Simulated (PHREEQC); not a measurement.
Part of a PHREEQC output (ion-association model, phreeqc.dat) (species under 1e-09 mol/kgw left out):

```
Initial solution 1.

-----------------------------Solution composition------------------------------

	Elements           Molality       Moles

	Cl                2.300e-02   2.300e-02
	K                 2.300e-02   2.300e-02
	Na                2.100e-03   2.100e-03
	P                 3.800e-03   3.800e-03

----------------------------Description of solution----------------------------

                                       pH  =   2.989      Charge balance
                                       pe  =   4.000
    Specific Conductance (µS/cm,  45°C)  = 5436
                        Density (g/cm³)  =   0.99156
                               Volume (L)  =   1.01067
                        Activity of water  =   0.999
                 Ionic strength (mol/kgw)  =   2.627e-02
                       Mass of water (kg)  =   1.000e+00
                 Total alkalinity (eq/kg)  =  -1.700e-03
                       Temperature (°C)  =  45.00
                  Electrical balance (eq)  =   5.797e-14
 Percent error, 100*(Cat-|An|)/(Cat+|An|)  =   0.00
                               Iterations  =  10
                                  Total H  = 1.110217e+02
                                  Total O  = 5.552142e+01

----------------------------Distribution of species----------------------------

                                               Log       Log       Log    mole V
   Species          Molality    Activity  Molality  Activity     Gamma  cm³/mol

   H+              1.173e-03   1.027e-03    -2.931    -2.989    -0.058      0.00
   H2O             5.551e+01   9.991e-01     1.744    -0.000     0.000     18.19
Cl            2.300e-02
   Cl-             2.300e-02   1.952e-02    -1.638    -1.710    -0.071     18.42
K             2.300e-02
   K+              2.300e-02   1.950e-02    -1.638    -1.710    -0.072      9.62
   KHPO4-          8.355e-09   7.169e-09    -8.078    -8.145    -0.066     37.09
Na            2.100e-03
   Na+             2.100e-03   1.795e-03    -2.678    -2.746    -0.068     -0.49
P             3.800e-03
   H2PO4-          3.272e-03   2.808e-03    -2.485    -2.552    -0.066     32.86
   H3PO4           5.275e-04   5.307e-04    -3.278    -3.275     0.003     48.25
   HPO4-2          3.515e-07   1.886e-07    -6.454    -6.724    -0.270      6.35
   KHPO4-          8.355e-09   7.169e-09    -8.078    -8.145    -0.066     37.09

------------------------------Saturation indices-------------------------------

  Phase               SI** log IAP   log K(318 K,   1 atm)

  H2(g)           -14.08    -17.21   -3.13  H2
  H2O(g)           -1.03     -0.00    1.03  H2O
  Halite           -6.04     -4.46    1.59  NaCl
  O2(g)           -48.91    -51.92   -3.01  O2
  Sylvite          -4.41     -3.42    0.99  KCl

**For a gas, SI = log10(fugacity). Fugacity = pressure * phi / 1 atm.
  For ideal gases, phi = 1.
```

Question: What share of the P does its main species hold, and what mean charge does dissolved P carry?

Answer: H2PO4- holds 86 % of the P; over all its species the charge per P is -0.86.

This is a speciation only: nothing precipitates in the calculation. At this temperature some constants are extrapolated from 25 °C, and those without enthalpy data are left unchanged. Rows of some solids may be left out of the saturation table. The pe isn't typed and stays at its default of 4, so the indices of metals, sulfur and redox gases mean little. Solids whose constants lack an enthalpy keep their 25 °C log K in the table.
